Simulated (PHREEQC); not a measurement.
A made-up water analysis in mmol/kgw, 70 °C, pH 6.37, pe 1.1:

```csv
constituent,mmol/kgw
Na,3.75
K,0.821
Ca,0.95
Mg,3.35
Cl,4.61
S(6),2.69
Alkalinity (meq/kgw),3.18
Br,0.00696
Si,0.101
Fe(2),0.00996
Ba,0.02
Mn(2),0.0113
B,0.00282
```

Valence states are taken as typed.

The numbers come from PHREEQC with the ion-association model, wateq4f.dat.

No solid was allowed to form.

Q: Order these Mn species by the share of Mn that they hold, largest first: Mn+2, MnHCO3+, MnSO4, MnCl+, MnCO3.

A: Mn+2 (71 %), MnSO4 (15 %), MnHCO3+ (12 %), MnCO3 (1.6 %), MnCl+ (0.79 %)

The pH is 6.37 and the ionic strength 0.0159 mol/kgw. Saturation is exceeded, for instance for Barite; the values hold only as long as no solid forms. Species that the database lacks are ignored. Constants without temperature data keep their 25 °C values here.
